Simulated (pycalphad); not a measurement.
An equivalent pycalphad script:

```python
from pycalphad import Database, equilibrium, calculate, variables as v
import numpy as np
db = Database('COST507.tdb')
comps = ['AL', 'N', 'VA']
phases = ['ALN', 'FCC_A1', 'GAS', 'LIQUID']
eq = equilibrium(db, comps, phases, {v.X('N'): 0.03, v.T: np.arange(1850, 499, -50), v.P: 101325, v.N: 1}, output=['HM', 'SM'])
```

Source of the numbers: pycalphad with the COST 507 light-alloy database (1999); pressure 1 atm. These are 1990s assessments: newer ones move some temperatures and phases. Phase fractions are per mole of atoms. Kinetics are ignored, which matters at the lower temperatures.

Results at three of the temperatures:

```
T = 1800.00 K, P = 101325 Pa, N = 1 mol of atoms
G = -116002 J/mol, H = 45550 J/mol, S = 89.75 J/(mol K)  (SER reference)
chemical potentials (J/mol): Al -109782, N -317111
phase             fraction      x(Al)       x(N)
LIQUID              0.9418     0.9990    0.00098
ALN                 0.0582     0.5000     0.5000
```

```
T = 850.00 K, P = 101325 Pa, N = 1 mol of atoms
G = -41432 J/mol, H = 5617 J/mol, S = 55.35 J/(mol K)  (SER reference)
chemical potentials (J/mol): Al -32970, N -315036
phase             fraction      x(Al)       x(N)
FCC_A1              0.9400     1.0000      1e-14
ALN                 0.0600     0.5000     0.5000
```

```
T = 600.00 K, P = 101325 Pa, N = 1 mol of atoms
G = -28819 J/mol, H = -1717 J/mol, S = 45.17 J/(mol K)  (SER reference)
chemical potentials (J/mol): Al -19990, N -314279
phase             fraction      x(Al)       x(N)
FCC_A1              0.9400     1.0000      1e-14
ALN                 0.0600     0.5000     0.5000
```

Changes of the phase set, refined by bisection:

```
T (°C)  phases above  phases below
------  ------------  ------------
660.2   ALN + liquid     ALN + fcc
```

Database names, with the compositions (at.%) that they take in these runs: ALN: Al 50 N 50. FCC_A1 is fcc.
